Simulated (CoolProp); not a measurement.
CF3OCH3 (HFE-143m) along the isotherm 311.5 K: Z from the reference equation and from simpler models built on Tc = 377.9 K, pc = 36.45 bar, ω = 0.289; each cubic takes its own stable root.

Values from CoolProp's reference Helmholtz-energy equation of state, Akasaka 2012.

```tsv
p (bar)	phase	reference	van der Waals	Peng-Robinson
7.2	gas	0.8335	0.8979	0.8496
14.4	liquid	0.05297	0.7640	?
21.6	liquid	0.07906	0.1414	0.08426
28.8	liquid	0.1049	0.1851	0.1115
36	liquid	0.1306	0.2278	0.1385
43.2	liquid	0.1560	0.2697	0.1651
50.4	liquid	0.1812	0.3108	?
57.6	liquid	0.2063	?	0.2176
64.8	liquid	0.2312	0.3915	0.2434
72	liquid	0.2560	0.4312	0.2691
```

### Question
What belongs in the gaps?

### Answer

- 14.4, Peng-Robinson: 0.05661
- 50.4, Peng-Robinson: 0.1915
- 57.6, van der Waals: 0.3515

At some of these states van der Waals gives the other phase, because its saturation line lies elsewhere.
